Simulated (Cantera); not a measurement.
Cantera with NASA thermochemical tables; ideal gases at 1 bar, condensed phases pure. Values are per mole of reaction as written; species without (g) are pure solids or liquids, kept so even where they would boil at 1 bar. NbO: taken at fixed stoichiometry.

Q: Between 1750 and 2750 K, where is each reaction favourable under standard conditions?
- 3 NbO₂ ⇌ 3 NbO + O₃(g)
- 2 NbO + 3 O(g) ⇌ Nb₂O₅

A: 
- 3 NbO₂ ⇌ 3 NbO + O₃(g): ΔG° is 942 kJ at 1750 K and 799 kJ at 2750 K; it stays positive (K < 1). ΔH° is 1184 kJ and ΔS° 140 J/K at 2750 K.
- 2 NbO + 3 O(g) ⇌ Nb₂O₅: ΔG° is -1041 kJ at 1750 K and -635 kJ at 2750 K; it stays negative (K > 1). ΔH° is -1813 kJ and ΔS° -428 J/K at 2750 K.
